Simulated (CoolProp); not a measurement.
Vapour-liquid equilibrium of R134a (1) + CF3OCH3 (HFE-143m) (2) at 330.9 K; x and y are mole fractions of (1).

The numbers come from the multi-fluid Helmholtz-energy mixture model, Tillner-Roth 1994 and Akasaka 2012; pair parameters Bell 2016 in CoolProp.

| x | bubble pressure (MPa) | y at the bubble point | dew pressure at overall composition x (MPa) | liquid density (mol/L) |
|---|---|---|---|---|
| 0.05 | 1.371 | 0.057 | 1.369 | 9.702 |
| 0.15 | 1.401 | 0.168 | 1.396 | 9.764 |
| 0.25 | 1.429 | 0.274 | 1.423 | 9.830 |
| 0.35 | 1.456 | 0.377 | 1.449 | 9.899 |
| 0.45 | 1.481 | 0.477 | 1.474 | 9.972 |
| 0.55 | 1.504 | 0.575 | 1.498 | 10.05 |
| 0.65 | 1.526 | 0.672 | 1.521 | 10.13 |
| 0.75 | 1.547 | 0.766 | 1.543 | 10.21 |
| 0.85 | 1.567 | 0.860 | 1.564 | 10.30 |
| 0.95 | 1.585 | 0.954 | 1.584 | 10.39 |

No azeotrope shows between x = 0.05 and 0.95.

Pair parameters are fitted to limited data, so mixtures are less certain than the pure fluids.
